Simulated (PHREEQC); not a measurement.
Synthetic water in mg/L, 35 °C, pH 6.08, pe 9.6:

```
constituent            mg/L
------------------  -------
Na                   0.0433
K                   0.00905
Ca                   0.0279
Mg                  0.00291
Cl                  0.00938
S(6) as SO4           0.103
Alkalinity as HCO3   0.0878
Si as SiO2          0.00391
Pb                   0.0177
Sr                  0.00331
Ba                   0.0139
```

Cl is adjusted to close the charge balance.
Valence states are taken as typed.

Model: ion-association model, phreeqc.dat, run in PHREEQC.

```json
[
 {"quantity": "ionic strength (mol/kgw)", "before": "7.14e-6", "after": "7.14e-6"},
 {"quantity": "CO2 (mol/kgw)", "before": "3.80e-6", "after": "4.52e-6"},
 {"quantity": "HCO3- (mol/kgw)", "before": "2.25e-6", "after": "2.26e-6"},
 {"quantity": "PbOH+ (mol/kgw)", "before": "1.93e-9", "after": "1.93e-9"},
 {"quantity": "PbCO3 (mol/kgw)", "before": "2.15e-10", "after": "1.63e-10"},
 {"quantity": "CO3-2 (mol/kgw)", "before": "1.52e-10", "after": "1.16e-10"},
 {"quantity": "SI of Pb(OH)2 (Pb(OH)2)", "before": "-2.74", "after": "-3.25"},
 {"quantity": "SI of Barite (BaSO4)", "before": "-3.22", "after": "-3.08"}
]
```

What was changed between the two runs?
A. Pb from 0.0177 to 0.0531 mg/L
B. pH from 6.08 to 6.58 at the same alkalinity
C. temperature from 35 to 20 °C at the same typed pH

C, temperature from 35 to 20 °C at the same typed pH

Precipitation was switched off in this run.
